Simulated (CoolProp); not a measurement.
The fluid at 298.15 K and 2.62 MPa is compressed adiabatically to 18.3 MPa with isentropic efficiency 0.7. The same conditions are run with several fluids, on thermodynamics alone (safety and materials aside).

Values from CoolProp's reference Helmholtz-energy equation of state of each fluid (R13: Platzer 1990; CHF3 (R23): Penoncello 2003; CF4 (R14): Platzer 1990). The equations of Platzer and Polt are older, rougher fits.

Problem. Rank R13, CHF3 (R23), CF4 (R14) by work (kJ/kg), highest first.

Solution. CHF3 (R23) (86.8), CF4 (R14) (82.5), R13 (50.3)

```
fluid       final temperature (K)  final density (kg/m³)
----------  ---------------------  ---------------------
R13                         419.4                    690
CHF3 (R23)                  446.6                    425
CF4 (R14)                   427.6                    453
```
